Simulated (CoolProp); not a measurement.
A single-stage vapour-compression cycle with the fluid: evaporating at 279.15 K (dew point), condensing at 330.15 K (bubble point), superheat 0 K, subcooling 0 K, compressor efficiency 0.8, no pressure losses. The same conditions are run with several fluids, on thermodynamics alone (safety and materials aside).

Values from CoolProp's reference Helmholtz-energy equation of state of each fluid (fluoroethane (R161): Wu 2012; R21: Platzer 1990; isobutene: Lemmon 2005; R407C: Lemmon 2003; R507A: Lemmon 2003; isopentane: Lemmon 2006). The equations of Platzer and Polt are older, rougher fits. Blends and air are pseudo-pure fits.

Rank fluoroethane (R161), R21, isobutene, R407C, R507A, isopentane by cooling COP, highest first.

R21 (3.71), isopentane (3.44), isobutene (3.41), fluoroethane (R161) (3.29), R407C (2.66), R507A (2.44)

```tsv
fluid	pressure ratio	discharge temperature (K)	refrigerating effect (kJ/kg)	volumetric capacity (kJ/m³)
fluoroethane (R161)	3.83	356.5	250	3090
R21	5.31	367.8	187	775
isobutene	4.43	335.5	255	1080
R407C	4.59	356.3	123	2950
R507A	3.68	340.9	74.0	2880
isopentane	5.65	330.1	241	342
```

The compression ends wet for: isopentane.
